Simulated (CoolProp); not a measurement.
The fluid at 374.31 K and 0.291 MPa expands adiabatically to 0.0394 MPa with isentropic efficiency 0.8. The same conditions are run with several fluids, on thermodynamics alone (safety and materials aside).

Values from CoolProp's reference Helmholtz-energy equation of state of each fluid (diethyl ether: Thol 2014; dimethyl ether: Wu 2011; R227EA: Lemmon 2016; R21: Platzer 1990; R245fa: Akasaka 2015). The equations of Platzer and Polt are older, rougher fits.

### Question
Rank diethyl ether, dimethyl ether, R227EA, R21, R245fa by work (kJ/kg), highest first.

### Answer
dimethyl ether (94.9), diethyl ether (60.9), R21 (41.5), R245fa (33.9), R227EA (27.2)

| fluid | final temperature (K) | final density (kg/m³) |
|---|---|---|
| diethyl ether | 336.4 | 1.06 |
| dimethyl ether | 310.7 | 0.707 |
| R227EA | 341.7 | 2.37 |
| R21 | 303.6 | 1.62 |
| R245fa | 335.7 | 1.91 |
